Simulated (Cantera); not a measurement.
An isothermal, constant-pressure homogeneous reactor starts with 43.3 % CH4, 39.8 % CO2, 11.7 % H2, 5.19 % N2, at 1825 K and 7.50 bar.

Detailed kinetics in Cantera: GRI-Mech 3.0 (53 species, 325 reactions).

One state of this run: x CH4 = 0.0183; x CO2 = 0.00825; x H2 = 0.473; x C2H2 = 0.0220; x H2O = 0.0371; x C2H = 5.03e-8; x C2H4 = 0.00153. x: mole fraction; the columns are a selection and need not sum to one.

Problem. Which value of t (s) does it belong to?
(A) 0.665
(B) 0.221
(C) 0.00815
(D) 0.000300

Solution. B, 0.221
